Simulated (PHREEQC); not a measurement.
Consider water at 85 °C with 43 mmol/kgw H2S, 13 mmol/kgw NaHCO3 and 24 mmol/kgw ZnCl2. Closed to the air; pH follows from the charge balance.

Computed with PHREEQC (ion-association model, phreeqc.dat).

Task: Give the saturation index SI = log(IAP/K) of Sphalerite (ZnS), Halite (NaCl), before anything precipitates. Which could form?

Result: Sphalerite +2.60; Halite -5.03. Supersaturated: Sphalerite. (pH 1.72.)

At this temperature some constants are extrapolated from 25 °C, and those without enthalpy data are left unchanged.
